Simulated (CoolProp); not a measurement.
20 sccm (0 °C, 1 atm) of nitrogen bubbles through liquid diethyl ether at 278 K and leaves saturated at a total pressure of 0.15 MPa (ideal gas phase). Each further row changes one setting.

Model: reference Helmholtz-energy equation of state, Thol 2014, in CoolProp.

```json
[
 {"case": "as stated", "vapour pressure (kPa)": "30.9", "mole fraction of vapour": "0.206", "delivery (mg/min)": "17.2", "delivery (sccm)": "5.20", "change of delivery for a bath 1 K warmer (%)": "5.9"},
 {"case": "bath temperature 283 K", "vapour pressure (kPa)": "38.6", "mole fraction of vapour": "0.257", "delivery (mg/min)": "22.9", "delivery (sccm)": "6.93", "change of delivery for a bath 1 K warmer (%)": "6.0"},
 {"case": "total pressure 0.3 MPa", "vapour pressure (kPa)": "30.9", "mole fraction of vapour": "0.103", "delivery (mg/min)": "7.61", "delivery (sccm)": "2.30", "change of delivery for a bath 1 K warmer (%)": "5.2"}
]
```
